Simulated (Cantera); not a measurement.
Equilibrium for titanium nitride, carbide and oxide coatings: TiCl₄ + NH₃ + H₂

A closed system holds: 1 mol TiCl₄, 3.2 mol NH₃, 83 mol H₂, held at 63.0 Pa.

Cantera equilibrium calculation (NASA polynomials, part measured and part estimated; ideal gas, pure solids and liquids). Candidate condensed phases: NH₄Cl, Ti, TiCl₂, TiCl₃, TiCl₄, TiN; 17 gas species. The tables' values for TiCl₂ are old estimates; treat these amounts as uncertain. TiN: taken at fixed stoichiometry. The numbers say what is thermodynamically allowed, not how fast it happens.

From 1648 K to 1998 K the condensed part is TiN(s). The share of Ti in condensed phases is highest at 1648 K (98.7 %) and lowest at 1998 K (58.7 %).

```
T (K)  log p H₂  log p H  log p HCl  log p N₂  log p TiCl₂  log p Cl  log p TiCl  log p Ti  n TiN(s)
-----  --------  -------  ---------  --------  -----------  --------  ----------  --------  --------
1648      -3.23    -5.66      -4.56     -5.12        -7.19     -7.10       -9.08    -10.75     0.987
1698      -3.23    -5.45      -4.57     -5.11        -6.94     -6.90       -8.55    -10.01     0.978
1748      -3.23    -5.26      -4.57     -5.11        -6.70     -6.71       -8.05     -9.31     0.965
1798      -3.23    -5.07      -4.58     -5.11        -6.49     -6.53       -7.58     -8.66     0.943
1848      -3.23    -4.89      -4.59     -5.10        -6.29     -6.37       -7.15     -8.04     0.908
1898      -3.24    -4.73      -4.60     -5.10        -6.12     -6.21       -6.74     -7.45     0.851
1948      -3.25    -4.57      -4.63     -5.08        -5.98     -6.08       -6.37     -6.90     0.756
1998      -3.25    -4.42      -4.66     -5.06        -5.86     -5.96       -6.03     -6.39     0.587
```
log p: log10 of the partial pressure in bar; n: condensed amount in mol.
